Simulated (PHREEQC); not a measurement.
Predominance of Fe at 10 °C: total Fe 1e-06 mol/kgw, in an inert sodium salt; pH is set by adding NaOH or an inert acid, and the ionic strength runs from 0.010 to 0.14 mol/kgw over the map. No CO2 enters from the air. The second axis is log10 of total F in mol/kgw; Fe is present as Fe(3), under 0.21 atm of O2. The run lets Hematite precipitate or redissolve, and no other solid.  Each point names the form that holds most of the Fe.

All values are PHREEQC results (ion-association model, wateq4f.dat), not measurements.

```
log total F | pH from 1 to 9 in steps of 0.67
  -2.6 | C  D  D  E  A  A  A  A  A  A  A  A  A
 -2.93 | C  C  D  D  A  A  A  A  A  A  A  A  A
 -3.27 | C  C  D  A  A  A  A  A  A  A  A  A  A
  -3.6 | C  C  A  A  A  A  A  A  A  A  A  A  A
 -3.93 | B  C  A  A  A  A  A  A  A  A  A  A  A
 -4.27 | B  C  A  A  A  A  A  A  A  A  A  A  A
  -4.6 | B  B  A  A  A  A  A  A  A  A  A  A  A
 -4.93 | B  B  A  A  A  A  A  A  A  A  A  A  A
 -5.27 | B  B  A  A  A  A  A  A  A  A  A  A  A
  -5.6 | B  B  A  A  A  A  A  A  A  A  A  A  A
 -5.93 | B  B  A  A  A  A  A  A  A  A  A  A  A
 -6.27 | B  B  A  A  A  A  A  A  A  A  A  A  A
  -6.6 | B  B  A  A  A  A  A  A  A  A  A  A  A
```

Key: A = Hematite (solid), B = Fe+3, C = FeF+2, D = FeF2+, E = FeF3 (aq).

Phases and species missing from the database can't appear, and slow reactions may keep a real system off this map. Away from 25 °C the constants follow the database's enthalpies or fits; those with neither stay at their 25 °C values. Fluoro complexes past AlF4- and FeF3 are missing from the database.
